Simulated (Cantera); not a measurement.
Cantera run:

```python
import numpy as np
import cantera as ct

gas_names = """
    C CF CF2 CF3 CF4 C2 C2F2 C2F4 C3 C4 C5 F F2
""".split()
cond_names = """
    C(gr)
""".split()


# ... load() reads the species with a 1 bar reference pressure and builds the phases ...
atoms = {
    'c-C4F8': {'C': 4, 'F': 8},
    'F2': {'F': 2},
}
top_T = {'C(gr)': 4500}  # K; cautious upper limits of use, not melting points


# ... equilibrate(T, P, feed) seeds the gas with the atoms and calls Mixture.equilibrate('TP', solver="gibbs", rtol=1e-10, max_steps=50000) ...
results = []
feed = {'c-C4F8': 1, 'F2': 0.65}  # mol
P = 1000  # Pa
for T in [1100, 1300, 1500, 1700, 1900, 2100, 2300, 2500, 2700, 2900, 3100, 3300]:
    mix = equilibrate(T, P, feed)
    results.append((T, P, feed, dict(zip(mix.species_names, mix.species_moles))))

top = {s: max(r[3][s] / sum(r[3][g] for g in gas_names) for r in results) for s in gas_names}
cols = sorted((s for s in top if top[s] > 1e-05), key=lambda s: -top[s])[:6]
seen = [c for c in cond_names if any(r[3].get(c, 0) > 1e-12 for r in results)]
print("log10 of partial pressures in bar; condensed amounts in mol")
print(f"{'T/K':>10s}" + "".join(f"{s[:9]:>10s}" for s in cols + seen))
for T, P, feed, n in results:
    ng = sum(n[g] for g in gas_names)
    print(f"{T:10.4g}" + "".join(f"{np.log10(max(n[s] / ng * P / 1e5, 1e-99)):10.3f}" for s in cols)
          + "".join(f"{n.get(c, 0):10.4g}" for c in seen))
```

It prints:

```
log10 of partial pressures in bar; condensed amounts in mol
       T/K       CF4         F       CF2        CF        C3         C     C(gr)
      1100    -2.000   -10.210    -8.926   -16.147   -28.287   -25.869     1.675
      1300    -2.000    -7.900    -6.870   -12.590   -22.190   -20.615     1.675
      1500    -2.000    -6.205    -5.369    -9.988   -17.738   -16.764     1.674
      1700    -2.003    -4.909    -4.230    -8.005   -14.348   -13.822     1.668
      1900    -2.028    -3.890    -3.346    -6.450   -11.685   -11.502     1.626
      2100    -2.155    -3.091    -2.688    -5.221    -9.540    -9.626     1.435
      2300    -2.646    -2.528    -2.342    -4.306    -7.777    -8.078    0.9816
      2500    -3.791    -2.238    -2.420    -3.724    -6.304    -6.779     1.278
      2700    -5.260    -2.114    -2.736    -3.354    -5.056    -5.674     2.176
      2900    -6.807    -2.077    -3.151    -3.107    -3.985    -4.723     2.376
      3100    -8.440    -2.111    -3.667    -2.979    -3.113    -3.914         0
      3300    -9.981    -2.103    -4.305    -3.090    -3.132    -3.464         0
```

Method: chemical equilibrium by Gibbs-energy minimisation in Cantera with the NASA 1993 tables (ideal gas, pure condensed phases). The feed counts by its element totals alone. The tables' values for C2F4 are old estimates; treat these amounts as uncertain. Gases not in the tables: C2F6 and larger saturated fluorocarbons.
